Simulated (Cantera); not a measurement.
Input (Python, Cantera):

```python
import numpy as np
import cantera as ct

gas = ct.Solution("gri30.yaml")
gas.TPX = 1450, 101325, {'C2H6': 0.013, 'O2': 0.024, 'N2': 1}
reactor = ct.IdealGasConstPressureReactor(gas, energy="off", clone=False)
net = ct.ReactorNet([reactor])
net.rtol, net.atol = 1e-08, 1e-18
show = ['C2H6', 'O2', 'HCO', 'NO', 'O', 'H2']
times = np.geomspace(6e-06, 50, 10)

steps = ct.SolutionArray(gas, extra=["t"])
rows = []
print(f"{'t/s':>10s}{'T/K':>9s}{'P/Pa':>11s}" + "".join(f"{s:>11s}" for s in show))
for t in times:
    while net.time < t:
        t_next = net.step()
        steps.append(gas.state, t=t_next)
    rows.append([np.interp(t, steps.t, y) for y in (steps.T, steps.P, *steps(*show).X.T)])
    print(f"{t:10.3e}{rows[-1][0]:9.1f}{rows[-1][1]:11.4g}" + "".join(f"{x:11.3e}" for x in rows[-1][2:]))
rate = np.gradient(steps.T, steps.t)
print("integrator steps:", len(steps.t))
if steps.T.max() > steps.T[0] + 200:
    print(f"time of steepest temperature rise: {steps.t[rate.argmax()]:.4e} s")
gas.TPX = 1450, 101325, {'C2H6': 0.013, 'O2': 0.024, 'N2': 1}
gas.equilibrate("TP")
print(f"equilibrium (TP): T = {gas.T:.1f} K  " + "  ".join(f"{s} {gas[s].X[0]:.3e}" for s in show))
```

It prints:

```
       t/s      T/K       P/Pa       C2H6         O2        HCO         NO          O         H2
 6.000e-06   1450.0  1.013e+05  1.251e-02  2.314e-02  2.432e-12  2.388e-16  1.676e-08  4.304e-07
 3.525e-05   1450.0  1.013e+05  1.226e-02  2.311e-02  5.828e-09  2.398e-12  6.766e-07  1.047e-04
 2.071e-04   1450.0  1.013e+05  5.091e-03  2.074e-02  2.264e-06  4.115e-09  6.495e-06  5.463e-03
 1.216e-03   1450.0  1.013e+05  2.147e-05  2.468e-03  1.811e-07  5.257e-07  3.953e-06  1.482e-02
 7.146e-03   1450.0  1.013e+05  4.668e-06  3.469e-04  2.377e-09  4.869e-07  1.047e-07  1.435e-02
 4.198e-02   1450.0  1.013e+05  6.988e-07  5.770e-05  2.262e-10  4.088e-07  3.594e-09  1.457e-02
 2.466e-01   1450.0  1.013e+05  9.678e-08  5.460e-06  5.727e-11  3.616e-07  1.006e-10  1.504e-02
 1.449e+00   1450.0  1.013e+05  5.919e-08  3.152e-09  4.353e-11  2.620e-07  1.329e-12  1.616e-02
 8.511e+00   1450.0  1.013e+05  5.151e-08  5.178e-13  4.182e-11  4.664e-08  1.155e-12  1.779e-02
 5.000e+01   1450.0  1.013e+05  3.633e-08  4.953e-13  4.413e-11  1.673e-08  1.201e-12  1.872e-02
integrator steps: 2266
equilibrium (TP): T = 1450.0 K  C2H6 1.359e-21  O2 4.416e-13  HCO 5.251e-11  NO 1.512e-09  O 1.334e-12  H2 2.152e-02
```

Cantera simulation using GRI-Mech 3.0 (53 species, 325 reactions); the numbers are that mechanism's predictions, not measurements. The temperature is held fixed by assumption; the heat of reaction is taken as removed at once.
